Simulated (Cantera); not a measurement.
Cantera run:

```python
import numpy as np
import cantera as ct

gas_names = """
    O2 H2O
""".split()
cond_names = """
    Fe(c) FeO(s) Fe(OH)2(s) Fe(OH)3(s) Fe2O3(s) Fe3O4(s)
""".split()


def load(file, names, dense=False):
    # The tables refer to 1 bar. Condensed volumes are neglected.
    table = {s.name: s for s in ct.Species.list_from_file(file)}
    out = []
    for n in names:
        d = dict(table[n].input_data)
        d["thermo"] = dict(d["thermo"], **{"reference-pressure": 1e5})
        if dense:
            d["equation-of-state"] = {"model": "constant-volume", "density": "1e6 g/cm^3"}
        out.append(ct.Species.from_dict(d))
    return out


species = {s.name: s for s in load("nasa_gas.yaml", gas_names) + load("nasa_condensed.yaml", cond_names)}
T = 1425
g = {n: (s.thermo.h(T) - T * s.thermo.s(T)) / (ct.gas_constant * T * np.log(10)) for n, s in species.items()}
valid = cond_names  # the entries whose range holds T


def stable(la, lb):
    # potentials (over RT ln 10) of the two non-metals from log10 p(O2) and log10 p(H2O) in bar
    mu = {}
    mu["O"] = (g["O2"] + la) / 2
    mu["H"] = (g["H2O"] + lb - 1 * mu["O"]) / 2
    cost = {}
    for n in valid:
        c = species[n].composition
        cost[n] = (g[n] - sum(c.get(e, 0) * m for e, m in mu.items())) / c["Fe"]
    return min(cost, key=cost.get)


results = []
for lb in [0, -1.5, -2.9, -4.4, -5.8, -7.3, -8.7, -10.2, -11.6, -13.1, -14.5, -16]:
    row = [stable(la, lb) for la in [-26, -24.4, -22.8, -21.2, -19.6, -18.1, -16.5, -14.9, -13.3, -11.7, -10.1, -8.5, -6.9, -5.4, -3.8, -2.2, -0.6, 1]]
    results.append(row)
    print(f"{lb:6.1f}  " + " ".join(f"{valid.index(n):x}" for n in row))
print("key: " + ", ".join(f"{i:x} {n}" for i, n in enumerate(valid)))
```

Output:

```
   0.0  0 0 0 0 0 0 0 0 0 1 1 5 5 5 5 4 4 4
  -1.5  0 0 0 0 0 0 0 0 0 1 1 5 5 5 5 4 4 4
  -2.9  0 0 0 0 0 0 0 0 0 1 1 5 5 5 5 4 4 4
  -4.4  0 0 0 0 0 0 0 0 0 1 1 5 5 5 5 4 4 4
  -5.8  0 0 0 0 0 0 0 0 0 1 1 5 5 5 5 4 4 4
  -7.3  0 0 0 0 0 0 0 0 0 1 1 5 5 5 5 4 4 4
  -8.7  0 0 0 0 0 0 0 0 0 1 1 5 5 5 5 4 4 4
 -10.2  0 0 0 0 0 0 0 0 0 1 1 5 5 5 5 4 4 4
 -11.6  0 0 0 0 0 0 0 0 0 1 1 5 5 5 5 4 4 4
 -13.1  0 0 0 0 0 0 0 0 0 1 1 5 5 5 5 4 4 4
 -14.5  0 0 0 0 0 0 0 0 0 1 1 5 5 5 5 4 4 4
 -16.0  0 0 0 0 0 0 0 0 0 1 1 5 5 5 5 4 4 4
key: 0 Fe(c), 1 FeO(s), 2 Fe(OH)2(s), 3 Fe(OH)3(s), 4 Fe2O3(s), 5 Fe3O4(s)
```

Source: NASA polynomial tables (part measured, part estimated), evaluated in Cantera. FeO: taken at fixed stoichiometry. Part of the grid cannot be reached: there another gas would pass 10 bar, or a non-metal would condense.
